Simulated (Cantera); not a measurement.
Standard-state values (1 bar) from the NASA 1993 polynomials, evaluated with Cantera. Values are per mole of reaction as written; species without (g) are pure solids or liquids, kept so even where they would boil at 1 bar.

3 H₂O(g) + Cr₂O₃ + 2 CrN = 3 H₂O₂(g) + 2 Cr₂N

```json
[
 {"T (K)": "473", "ΔH° (kJ)": "1428.7", "ΔS° (J/K)": "94.8", "ΔG° (kJ)": "1383.8", "log10 K": "-152.82"},
 {"T (K)": "673", "ΔH° (kJ)": "1426.5", "ΔS° (J/K)": "90.8", "ΔG° (kJ)": "1365.4", "log10 K": "-105.97"},
 {"T (K)": "873", "ΔH° (kJ)": "1426.4", "ΔS° (J/K)": "90.6", "ΔG° (kJ)": "1347.3", "log10 K": "-80.61"},
 {"T (K)": "1073", "ΔH° (kJ)": "[?]", "ΔS° (J/K)": "[?]", "ΔG° (kJ)": "[?]", "log10 K": "[?]"},
 {"T (K)": "1273", "ΔH° (kJ)": "[?]", "ΔS° (J/K)": "[?]", "ΔG° (kJ)": "[?]", "log10 K": "[?]"},
 {"T (K)": "1473", "ΔH° (kJ)": "1437.0", "ΔS° (J/K)": "99.4", "ΔG° (kJ)": "1290.6", "log10 K": "-45.77"},
 {"T (K)": "1673", "ΔH° (kJ)": "1443.4", "ΔS° (J/K)": "103.4", "ΔG° (kJ)": "1270.3", "log10 K": "-39.66"}
]
```

### Question
Some entries are withheld; supply them.

### Answer

- 1073, ΔH° (kJ): 1428.4
- 1073, ΔS° (J/K): 92.7
- 1073, ΔG° (kJ): 1329.0
- 1073, log10 K: -64.69
- 1273, ΔH° (kJ): 1432.0
- 1273, ΔS° (J/K): 95.7
- 1273, ΔG° (kJ): 1310.1
- 1273, log10 K: -53.76
